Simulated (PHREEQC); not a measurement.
Part of a PHREEQC output (ion-association model, phreeqc.dat) (species under 1e-09 mol/kgw left out):

```
Initial solution 1.

-----------------------------Solution composition------------------------------

	Elements           Molality       Moles

	C(4)              9.992e-06   9.992e-06  Equilibrium with CO2(g)
	F                 7.300e-01   7.300e-01
	S(6)              2.500e-01   2.500e-01

----------------------------Description of solution----------------------------

                                       pH  =   0.643      Charge balance
                                       pe  =   4.000
    Specific Conductance (µS/cm,  25°C)  = 87816
                        Density (g/cm³)  =   1.01726
                               Volume (L)  =   1.02149
                        Activity of water  =   0.979
                 Ionic strength (mol/kgw)  =   3.219e-01
                       Mass of water (kg)  =   1.000e+00
                 Total alkalinity (eq/kg)  =  -1.230e+00
                       Total CO2 (mol/kg)  =   9.992e-06
                       Temperature (°C)  =  25.00
                  Electrical balance (eq)  =  -6.325e-11
 Percent error, 100*(Cat-|An|)/(Cat+|An|)  =  -0.00
                               Iterations  =  17
                                  Total H  = 1.122424e+02
                                  Total O  = 5.650624e+01

----------------------------Distribution of species----------------------------

                                               Log       Log       Log    mole V
   Species          Molality    Activity  Molality  Activity     Gamma  cm³/mol

   H+              2.921e-01   2.277e-01    -0.534    -0.643    -0.108      0.00
   H2O             5.551e+01   9.785e-01     1.744    -0.009     0.000     18.07
C(4)          9.992e-06
   CO2             9.992e-06   1.076e-05    -5.000    -4.968     0.032     34.43
F             7.300e-01
   HF              7.088e-01   7.633e-01    -0.149    -0.117     0.032     12.50
   HF2-            8.939e-03   6.545e-03    -2.049    -2.184    -0.135     22.57
   F-              3.345e-03   2.235e-03    -2.476    -2.651    -0.175     -0.81
S(6)          2.500e-01
   HSO4-           2.202e-01   1.612e-01    -0.657    -0.793    -0.135     40.75
   SO4-2           2.980e-02   7.282e-03    -1.526    -2.138    -0.612     16.53

------------------------------Saturation indices-------------------------------

  Phase               SI** log IAP   log K(298 K,   1 atm)

  CO2(g)           -3.50     -4.97   -1.47  CO2	 Pressure   0.0 atm, phi 1.000
  H2(g)            -9.33    -12.44   -3.10  H2
  H2O(g)           -1.51     -0.01    1.50  H2O
  O2(g)           -64.64    -67.53   -2.89  O2

**For a gas, SI = log10(fugacity). Fugacity = pressure * phi / 1 atm.
  For ideal gases, phi = 1.
```

### Question
What share of the S does its main species hold, and what mean charge does dissolved S carry?

### Answer
HSO4- holds 88 % of the S; over all its species the charge per S is -1.12.

No solid was allowed to form. Rows of some solids may be left out of the saturation table. The pe isn't typed and stays at its default of 4, so the indices of metals, sulfur and redox gases mean little.
